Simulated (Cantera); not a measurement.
A closed system holds: 1 mol Si3N4, 2 mol N2O, a varied amount of H2, equilibrated at 1.33 mbar.

Method: chemical equilibrium by Gibbs-energy minimisation in Cantera with the NASA 1993 tables (ideal gas, pure condensed phases). Candidate condensed phases: H2O, Si, SiO2, Si2N2O, Si3N4; 35 gas species. Mutual solubility and eutectic melting of coexisting phases are not modelled. The tables hold silica as quartz up to 1696 K and as liquid above; real silica turns to tridymite and cristobalite and melts near 1996 K. Equilibrium is a limit: real reactors are often held back by kinetics, nucleation or transport.

Question: What condenses at these points (T in °C, n(H2) in mol): (827, 78); (1327, 210); (1177, 270); (1227, 210); (727, 270); (1027, 78); (1327, 61)?

Answer: 
```json
[
 {"T (°C)": "827", "n(H2) in mol": "78", "condensed phases": "SiO2 + Si2N2O", "Si condensed (%)": "100.0"},
 {"T (°C)": "1327", "n(H2) in mol": "210", "condensed phases": "Si", "Si condensed (%)": "32.7"},
 {"T (°C)": "1177", "n(H2) in mol": "270", "condensed phases": "Si2N2O", "Si condensed (%)": "66.7"},
 {"T (°C)": "1227", "n(H2) in mol": "210", "condensed phases": "Si2N2O", "Si condensed (%)": "66.6"},
 {"T (°C)": "727", "n(H2) in mol": "270", "condensed phases": "SiO2 + Si2N2O", "Si condensed (%)": "100.0"},
 {"T (°C)": "1027", "n(H2) in mol": "78", "condensed phases": "SiO2 + Si2N2O", "Si condensed (%)": "99.7"},
 {"T (°C)": "1327", "n(H2) in mol": "61", "condensed phases": "Si + Si2N2O", "Si condensed (%)": "43.4"}
]
```
